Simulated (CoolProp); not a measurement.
The fluid at 486.51 K and 22.1 MPa expands adiabatically to 3.9 MPa with isentropic efficiency 0.7. The same conditions are run with several fluids, on thermodynamics alone (safety and materials aside).

Model: reference Helmholtz-energy equation of state of each fluid (carbonyl sulfide: Lemmon 2006; sulfur dioxide: Gao 2016; hydrogen chloride: Thol 2018; R407C: Lemmon 2003; diethyl ether: Thol 2014), in CoolProp. Blends and air are pseudo-pure fits.

Problem. Rank carbonyl sulfide, sulfur dioxide, hydrogen chloride, R407C, diethyl ether by work (kJ/kg), highest first.

Solution. hydrogen chloride (79.2), carbonyl sulfide (36.9), R407C (34.6), diethyl ether (26.1), sulfur dioxide (23.9)

```csv
fluid,final temperature (K),final phase,final density (kg/m³)
carbonyl sulfide,350.7,"two-phase, vapour fraction 0.950",134
sulfur dioxide,390.3,"two-phase, vapour fraction 0.573",185
hydrogen chloride,321.8,gas,66.9
R407C,396.6,gas,135
diethyl ether,465.3,liquid,394
```
